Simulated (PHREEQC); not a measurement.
HCl is added in steps, without added water, to 1 kg of water holding 0.014 mol H3AsO4 and 0.00065 mol CuSO4, at 25 °C. Oxygen alone is held at its pressure in air (log pO2 = -0.68). No CO2 enters from the air. Solids allowed: Tenorite, Brochantite, Antlerite, Atacamite, Cu3(AsO4)2:6w, Chalcanthite. Others were left out.

Base run: PHREEQC, ion-association model, wateq4f.dat. Each further column changes one thing. The table gives pH.

```
HCl added (mol)  base  diluted 10-fold with water  H3AsO4 left out  no solid may form
---------------  ----  --------------------------  ---------------  -----------------
0                2.22                         ___             5.32               2.22
0.003469         2.09                        2.40              ___               2.09
0.005781         2.01                         ___             2.29               2.01
0.00925          1.92                        2.05             2.09               1.92
0.01272          1.84                        1.93             1.95               1.84
0.01503          1.79                        1.86             1.88               1.79
0.0185           1.72                        1.78             1.79               1.72
0.02197          1.67                        1.71             1.72               1.67
0.02428          1.63                         ___             1.68               1.63
0.02775          1.58                        1.61             1.62               1.58
0.03122          1.54                        1.56              ___               1.54
0.03353          1.51                         ___             1.54               1.51
0.037            1.48                        1.49             1.50               1.48
```

Task: Fill in the missing entries.

Result: 
- 0, diluted 10-fold with water: 2.96
- 0.003469, H3AsO4 left out: 2.51
- 0.005781, diluted 10-fold with water: 2.23
- 0.02428, diluted 10-fold with water: 1.66
- 0.03122, H3AsO4 left out: 1.57
- 0.03353, diluted 10-fold with water: 1.53

The database has no arsenate complexes of Cu.  Solids allowed in the column 'H3AsO4 left out': Tenorite, Brochantite, Antlerite, Atacamite, Chalcanthite.
